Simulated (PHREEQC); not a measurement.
Part of a PHREEQC output (ion-association model, phreeqc.dat) (species under 1e-09 mol/kgw left out):

```
Initial solution 1.

-----------------------------Solution composition------------------------------

	Elements           Molality       Moles

	Ca                7.900e-03   7.900e-03
	Mg                9.700e-04   9.700e-04
	Na                9.600e-02   9.600e-02
	S(6)              5.687e-02   5.687e-02

----------------------------Description of solution----------------------------

                                       pH  =   7.096      Charge balance
                                       pe  =   4.000
    Specific Conductance (µS/cm,  30°C)  = 9905
                        Density (g/cm³)  =   1.00327
                               Volume (L)  =   1.00472
                        Activity of water  =   0.997
                 Ionic strength (mol/kgw)  =   1.486e-01
                       Mass of water (kg)  =   1.000e+00
                 Total alkalinity (eq/kg)  =   2.778e-17
                       Temperature (°C)  =  30.00
                           Pressure (atm)  = 10.00
                  Electrical balance (eq)  =   4.025e-16
 Percent error, 100*(Cat-|An|)/(Cat+|An|)  =   0.00
                               Iterations  =   6
                                  Total H  = 1.110124e+02
                                  Total O  = 5.573370e+01

----------------------------Distribution of species----------------------------

                                               Log       Log       Log    mole V
   Species          Molality    Activity  Molality  Activity     Gamma  cm³/mol

   OH-             2.527e-07   1.842e-07    -6.597    -6.735    -0.137     -3.42
   H+              9.912e-08   8.010e-08    -7.004    -7.096    -0.093      0.00
   H2O             5.551e+01   9.974e-01     1.744    -0.001     0.000     18.09
Ca            7.900e-03
   Ca+2            4.138e-03   1.433e-03    -2.383    -2.844    -0.461    -17.17
   CaSO4           3.762e-03   3.893e-03    -2.425    -2.410     0.015      7.70
   CaOH+           3.906e-09   2.962e-09    -8.408    -8.528    -0.120     (0)
   CaHSO4+         2.920e-09   2.214e-09    -8.535    -8.655    -0.120     (0)
Mg            9.700e-04
   MgSO4           5.628e-04   5.824e-04    -3.250    -3.235     0.015      6.04
   Mg+2            4.072e-04   1.488e-04    -3.390    -3.827    -0.437    -21.10
   MgOH+           1.345e-08   1.048e-08    -7.871    -7.980    -0.109     (0)
Na            9.600e-02
   Na+             8.920e-02   6.791e-02    -1.050    -1.168    -0.118     -0.74
   NaSO4-          6.797e-03   5.184e-03    -2.168    -2.285    -0.118     16.77
S(6)          5.687e-02
   SO4-2           4.575e-02   1.477e-02    -1.340    -1.831    -0.491     16.42
   NaSO4-          6.797e-03   5.184e-03    -2.168    -2.285    -0.118     16.77
   CaSO4           3.762e-03   3.893e-03    -2.425    -2.410     0.015      7.70
   MgSO4           5.628e-04   5.824e-04    -3.250    -3.235     0.015      6.04
   HSO4-           1.680e-07   1.274e-07    -6.775    -6.895    -0.120     40.89
   CaHSO4+         2.920e-09   2.214e-09    -8.535    -8.655    -0.120     (0)

------------------------------Saturation indices-------------------------------

  Phase               SI** log IAP   log K(303 K,  10 atm)

  Gypsum           -0.10     -4.68   -4.58  CaSO4:2H2O
  H2(g)           -22.25    -25.37   -3.12  H2
  H2O(g)           -1.38     -0.00    1.37  H2O
  O2(g)           -37.13    -40.07   -2.93  O2

**For a gas, SI = log10(fugacity). Fugacity = pressure * phi / 1 atm.
  For ideal gases, phi = 1.
```

Problem. What share of the S does its main species hold, and what mean charge does dissolved S carry?

Solution. SO4-2 holds 80 % of the S; over all its species the charge per S is -1.73.

Precipitation was switched off in this run. Rows of some solids may be left out of the saturation table. The pe isn't typed and stays at its default of 4, so the indices of metals, sulfur and redox gases mean little.
